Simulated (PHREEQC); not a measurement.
Part of a PHREEQC output (ion-association model, wateq4f.dat) (species under 1e-09 mol/kgw left out):

```
Initial solution 1.

-----------------------------Solution composition------------------------------

	Elements           Molality       Moles

	F                 5.520e-01   5.520e-01
	N(-3)             2.000e-01   2.000e-01
	Si                5.500e-02   5.500e-02

----------------------------Description of solution----------------------------

                                       pH  =   2.947      Charge balance
                                       pe  =   4.000
                        Activity of water  =   0.993
                 Ionic strength (mol/kgw)  =   2.564e-01
                       Mass of water (kg)  =   1.000e+00
                 Total alkalinity (eq/kg)  =  -3.520e-01
                       Temperature (°C)  =  25.00
                  Electrical balance (eq)  =  -2.375e-10
 Percent error, 100*(Cat-|An|)/(Cat+|An|)  =  -0.00
                               Iterations  =  11
                                  Total H  = 1.119444e+02
                                  Total O  = 5.550622e+01

----------------------------Distribution of species----------------------------

                                               Log       Log       Log    mole V
   Species          Molality    Activity  Molality  Activity     Gamma  cm³/mol

   H+              1.434e-03   1.130e-03    -2.843    -2.947    -0.103      0.00
   H2O             5.551e+01   9.925e-01     1.744    -0.003     0.000     18.07
F             5.520e-01
   HF              7.650e-02   8.115e-02    -1.116    -1.091     0.026     (0)
   F-              6.972e-02   4.788e-02    -1.157    -1.320    -0.163     (0)
   SiF6-2          5.500e-02   1.501e-02    -1.260    -1.824    -0.564     (0)
   HF2-            2.171e-02   1.491e-02    -1.663    -1.827    -0.163     (0)
   H2F2            1.618e-02   1.716e-02    -1.791    -1.765     0.026     (0)
N(-3)         2.000e-01
   NH4+            2.000e-01   1.475e-01    -0.699    -0.831    -0.132     (0)
   NH3             7.438e-08   7.438e-08    -7.129    -7.129     0.000     (0)
Si            5.500e-02
   SiF6-2          5.500e-02   1.501e-02    -1.260    -1.824    -0.564     (0)

------------------------------Saturation indices-------------------------------

  Phase               SI** log IAP   log K(298 K,   1 atm)

  Chalcedony       -8.75    -12.30   -3.55  SiO2
  Cristobalite     -8.72    -12.30   -3.59  SiO2
  H2(g)           -13.89    -17.04   -3.15  H2
  H2O(g)           -1.51     -0.00    1.51  H2O
  NH3(g)           -8.90     -7.13    1.77  NH3
  O2(g)           -55.41    -58.30   -2.89  O2
  Quartz           -8.32    -12.30   -3.98  SiO2
  Silicagel        -9.29    -12.30   -3.02  SiO2
  SiO2(a)          -9.59    -12.30   -2.71  SiO2

**For a gas, SI = log10(fugacity). Fugacity = pressure * phi / 1 atm.
  For ideal gases, phi = 1.
```

Q: What share of the F does its main species hold, and what mean charge does dissolved F carry?

A: SiF6-2 holds 60 % of the F; over all its species the charge per F is -0.36.

No solid was allowed to form. wateq4f.dat counts part of the HF as a dimer, H2F2, which phreeqc.dat doesn't know; its constant is uncertain. SiF6-2 is the database's only silicon fluoride. Rows of some solids may be left out of the saturation table. The pe isn't typed and stays at its default of 4, so the indices of metals, sulfur and redox gases mean little.
